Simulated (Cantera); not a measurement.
# Thermodynamics of thermal oxidation and active oxidation of silicon, feed Si + H2O + H2

A closed system holds: 1 mol Si, 0.68 mol H2O, 2.7 mol H2.

Cantera equilibrium calculation (NASA polynomials, part measured and part estimated; ideal gas, pure solids and liquids). Candidate condensed phases: H2O, Si, SiO2; 18 gas species. Mutual solubility and eutectic melting of coexisting phases are not modelled. The tables hold silica as quartz up to 1696 K and as liquid above; real silica turns to tridymite and cristobalite and melts near 1996 K. Gases not in the tables: Si(OH)4. Equilibrium is a limit: real reactors are often held back by kinetics, nucleation or transport.

Map the stable condensed phases over T = 1050, 1100, 1150, 1200, 1250, 1300, 1350, 1400, 1450, 1500, 1550, 1600 K and P in Pa = 0.10, 0.75, 5.6, 42, 320, 2400, 18000, 130000, 1000000.


```
T in K \ P in Pa
            0.10    0.75     5.6      42     320    2400   18000  130000 1000000
   1600        A       B       B       B       B       C       C       C       C
   1550        B       B       B       B       B       C       C       C       C
   1500        B       B       B       B       C       C       C       C       C
   1450        B       B       B       B       C       C       C       C       C
   1400        B       B       B       B       C       C       C       C       C
   1350        B       B       B       C       C       C       C       C       C
   1300        B       B       C       C       C       C       C       C       C
   1250        B       B       C       C       C       C       C       C       C
   1200        B       C       C       C       C       C       C       C       C
   1150        C       C       C       C       C       C       C       C       C
   1100        C       C       C       C       C       C       C       C       C
   1050        C       C       C       C       C       C       C       C       C
```
A: gas only; B: Si; C: Si + SiO2.
